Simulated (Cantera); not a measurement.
Feed: 1 mol SiC, 0.018 mol H2O, 160 mol N2, a varied amount of O2, at 2.90 Pa.

These are equilibrium values from Cantera (NASA tables, ideal gas, pure condensed phases), not measurements of a reactor. Candidate condensed phases: C, C6H6, C7H8, C8H18, H2O, Si, SiC, SiO2, Si2N2O, Si3N4; 151 gas species. N2 is the only nitrogen source here; it is nearly inert below about 1500 K, so the nitride shown seldom forms there in practice. Mutual solubility and eutectic melting of coexisting phases are not modelled. Rates play no part.

Problem. What condenses at these points (T in K, n(O2) in mol): (1775, 0.51); (1875, 0.67); (1675, 0.51); (1375, 0.28); (1875, 0.12); (2175, 0.12); (1775, 0.67); (1775, 0.043)?

Solution. 
| T (K) | n(O2) in mol | condensed phases | Si condensed (%) |
|---|---|---|---|
| 1775 | 0.51 | SiC | 1.1 |
| 1875 | 0.67 | gas only | 0.0 |
| 1675 | 0.51 | SiC | 29.4 |
| 1375 | 0.28 | SiC + Si2N2O | 80.7 |
| 1875 | 0.12 | C | 0.0 |
| 2175 | 0.12 | C | 0.0 |
| 1775 | 0.67 | gas only | 0.0 |
| 1775 | 0.043 | C + SiC | 73.0 |
